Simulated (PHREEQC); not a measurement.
PHREEQC input (Pitzer model, pitzer.dat):

```
SOLUTION 1
  temp 90
  units mol/kgw
  pH 7 charge
  Cl 0.0237
  Na 0.013
  K 0.0029
  Li 0.0078
END
```

Output (species under 1e-10 mol/kgw left out):

```
Initial solution 1.

-----------------------------Solution composition------------------------------

	Elements           Molality       Moles

	Cl                2.370e-02   2.370e-02
	K                 2.900e-03   2.900e-03
	Li                7.800e-03   7.800e-03
	Na                1.300e-02   1.300e-02

----------------------------Description of solution----------------------------

                                       pH  =   6.199      Charge balance
                                       pe  =   4.000
    Specific Conductance (µS/cm,  90°C)  = 7491
                        Density (g/cm³)  =   0.96618
                               Volume (L)  =   1.03636
                        Activity of water  =   0.999
                 Ionic strength (mol/kgw)  =   2.370e-02
                       Mass of water (kg)  =   1.000e+00
                 Total alkalinity (eq/kg)  =   3.655e-17
                       Temperature (°C)  =  90.00
                  Electrical balance (eq)  =  -4.398e-15
 Percent error, 100*(Cat-|An|)/(Cat+|An|)  =  -0.00
                               Iterations  =   7
                         Gamma iterations  =   3
                      Osmotic coefficient  =   0.94988
                         Density of water  =   0.96531
                                  Total H  = 1.110124e+02
                                  Total O  = 5.550622e+01

----------------------------Distribution of species----------------------------

                                                    MacInnes  MacInnes
                                MacInnes       Log       Log       Log    mole V
   Species          Molality    Activity  Molality  Activity     Gamma  cm³/mol

   OH-             7.437e-07   6.224e-07    -6.129    -6.206    -0.077     -4.96
   H+              7.437e-07   6.321e-07    -6.129    -6.199    -0.071      0.00
   H2O             5.551e+01   9.992e-01     1.744    -0.000     0.000     18.66
Cl            2.370e-02
   Cl-             2.370e-02   1.997e-02    -1.625    -1.700    -0.074     17.04
K             2.900e-03
   K+              2.900e-03   2.450e-03    -2.538    -2.611    -0.073     10.17
Li            7.800e-03
   Li+             7.800e-03   6.627e-03    -2.108    -2.179    -0.071     -2.63
Na            1.300e-02
   Na+             1.300e-02   1.102e-02    -1.886    -1.958    -0.072      0.39

------------------------------Saturation indices-------------------------------

  Phase               SI** log IAP   log K(363 K,   1 atm)

  H2O(g)           -0.16     -0.00    0.16  H2O
  Halite           -5.26     -3.66    1.60  NaCl
  Sylvite          -5.61     -4.31    1.30  KCl

**For a gas, SI = log10(fugacity). Fugacity = pressure * phi / 1 atm.
  For ideal gases, phi = 1.
```

Precipitation was switched off in this run. Species that the database lacks are ignored. At this temperature some constants are extrapolated from 25 °C, and those without enthalpy data are left unchanged. Rows of some solids may be left out of the saturation table. The pe isn't typed and stays at its default of 4, so the indices of metals, sulfur and redox gases mean little. Solids whose constants lack an enthalpy keep their 25 °C log K in the table.
